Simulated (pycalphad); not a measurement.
An equivalent pycalphad script:

```python
from pycalphad import Database, equilibrium, calculate, variables as v
import numpy as np
db = Database('COST507.tdb')
comps = ['AL', 'SI', 'C', 'VA']
phases = ['AL4C3', 'AL4SIC4', 'AL8SIC7', 'CSI', 'DIAMOND_A4', 'FCC_A1', 'GRAPHITE', 'LIQUID']
eq = equilibrium(db, comps, phases, {v.X('SI'): 0.061, v.X('C'): 0.0104, v.T: np.arange(1850, 499, -25), v.P: 101325, v.N: 1}, output=['HM', 'SM'])
```

Source of the numbers: pycalphad with the COST 507 light-alloy database (1999); pressure 1 atm. The database dates from 1999; later assessments differ in places, in temperatures and in the compounds included. Phase fractions are per mole of atoms.

Results at three of the temperatures:

```
T = 1350.00 K, P = 101325 Pa, N = 1 mol of atoms
G = -71525 J/mol, H = 42221 J/mol, S = 84.26 J/(mol K)  (SER reference)
chemical potentials (J/mol): Al -70932, Si -81231, C -67534
phase             fraction      x(Al)      x(Si)       x(C)
LIQUID              0.9763     0.9390     0.0610   1.21e-05
AL8SIC7             0.0237     0.5000     0.0625     0.4375
```

```
T = 1225.00 K, P = 101325 Pa, N = 1 mol of atoms
G = -61180 J/mol, H = 38300 J/mol, S = 81.21 J/(mol K)  (SER reference)
chemical potentials (J/mol): Al -60663, Si -67782, C -68649
phase             fraction      x(Al)      x(Si)       x(C)
LIQUID              0.9762     0.9390     0.0610   1.18e-06
AL8SIC7             0.0238     0.5000     0.0625     0.4375
```

```
T = 750.00 K, P = 101325 Pa, N = 1 mol of atoms
G = -27497 J/mol, H = 11609 J/mol, S = 52.14 J/(mol K)  (SER reference)
chemical potentials (J/mol): Al -27511, Si -19438, C -73590
phase             fraction      x(Al)      x(Si)       x(C)
FCC_A1              0.9238     0.9939     0.0061   1.19e-13
DIAMOND_A4          0.0528   1.06e-07     1.0000   3.48e-12
AL4SIC4             0.0234     0.4444     0.1111     0.4444
```

Changes of the phase set, refined by bisection:

```
T (K)                     phases above                   phases below
-------  -----------------------------  -----------------------------
1359.3                  AL4C3 + LIQUID       AL4C3 + AL8SIC7 + LIQUID
1350.4        AL4C3 + AL8SIC7 + LIQUID               AL8SIC7 + LIQUID
894.2                 AL8SIC7 + LIQUID      AL8SIC7 + FCC_A1 + LIQUID
877.7        AL8SIC7 + FCC_A1 + LIQUID      AL4SIC4 + FCC_A1 + LIQUID
850.1        AL4SIC4 + FCC_A1 + LIQUID  AL4SIC4 + DIAMOND_A4 + FCC_A1
698 ± 1  AL4SIC4 + DIAMOND_A4 + FCC_A1  AL8SIC7 + DIAMOND_A4 + FCC_A1
```

Database names, with the compositions (at.%) that they take in these runs: AL4C3: Al 57 C 43; AL8SIC7: Al 50 C 44 Si 6; AL4SIC4: Al 44 C 44 Si 11. FCC_A1 is fcc; DIAMOND_A4 is diamond (Si).
